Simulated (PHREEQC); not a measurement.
## Acid rinse or clean: speciation

Solution (20 °C): 0.12 mol HNO3, 0.093 mol FeCl3 and 0.0095 mol CuCl2 per kg of water. Closed to the air; pH follows from the charge balance.

Equilibrium calculation in PHREEQC: ion-association model, phreeqc.dat.

Task: Give the saturation index SI = log(IAP/K) of Hematite (Fe2O3), Fe(OH)3(a) (Fe(OH)3), Goethite (FeOOH), before anything precipitates. Which could form?

Result: Hematite +4.72; Fe(OH)3(a) -4.35; Goethite +1.36. Supersaturated: Hematite, Goethite. (pH 1.03.)

A positive SI says that a solid can form, not how fast.
